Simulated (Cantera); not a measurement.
Input (Python, Cantera) and output of one run.

```python
import numpy as np
import cantera as ct

gas_names = """
    O2 CL2
""".split()
cond_names = """
    Sr(L) SrCL2(L) SrO(s)
""".split()


# ... load() reads the species with a 1 bar reference pressure and builds the phases ...
species = {s.name: s for s in load("nasa_gas.yaml", gas_names) + load("nasa_condensed.yaml", cond_names)}
T = 1600
g = {n: (s.thermo.h(T) - T * s.thermo.s(T)) / (ct.gas_constant * T * np.log(10)) for n, s in species.items()}
valid = cond_names  # the entries whose range holds T


def stable(la, lb):
    # potentials (over RT ln 10) of the two non-metals from log10 p(O2) and log10 p(CL2) in bar
    mu = {}
    mu["O"] = (g["O2"] + la) / 2
    mu["Cl"] = (g["CL2"] + lb) / 2
    cost = {}
    for n in valid:
        c = species[n].composition
        cost[n] = (g[n] - sum(c.get(e, 0) * m for e, m in mu.items())) / c["Sr"]
    return min(cost, key=cost.get)


results = []
for lb in [0, -1.1, -2.2, -3.3, -4.4, -5.5, -6.5, -7.6, -8.7, -9.8, -10.9, -12]:
    row = [stable(la, lb) for la in [-22, -20.5, -19.1, -17.6, -16.1, -14.7, -13.2, -11.7, -10.3, -8.8, -7.3, -5.9, -4.4, -2.9, -1.5, 0]]
    results.append(row)
    print(f"{lb:6.1f}  " + " ".join(f"{valid.index(n):x}" for n in row))
print("key: " + ", ".join(f"{i:x} {n}" for i, n in enumerate(valid)))
```

It prints:

```
   0.0  1 1 1 1 1 1 1 1 1 1 1 1 1 1 1 1
  -1.1  1 1 1 1 1 1 1 1 1 1 1 1 1 1 1 1
  -2.2  1 1 1 1 1 1 1 1 1 1 1 1 1 1 1 1
  -3.3  1 1 1 1 1 1 1 1 1 1 1 1 1 1 1 1
  -4.4  1 1 1 1 1 1 1 1 1 1 1 1 1 1 1 1
  -5.5  1 1 1 1 1 1 1 1 1 1 1 1 1 1 1 1
  -6.5  1 1 1 1 1 1 1 1 1 1 1 1 1 1 2 2
  -7.6  1 1 1 1 1 1 1 1 1 1 1 1 1 2 2 2
  -8.7  1 1 1 1 1 1 1 1 1 1 1 2 2 2 2 2
  -9.8  1 1 1 1 1 1 1 1 1 1 2 2 2 2 2 2
 -10.9  1 1 1 1 1 1 1 1 2 2 2 2 2 2 2 2
 -12.0  1 1 1 1 1 1 1 2 2 2 2 2 2 2 2 2
key: 0 Sr(L), 1 SrCL2(L), 2 SrO(s)
```

Source: NASA polynomial tables (part measured, part estimated), evaluated in Cantera. Not in the tables: the peroxide, oxide halides.
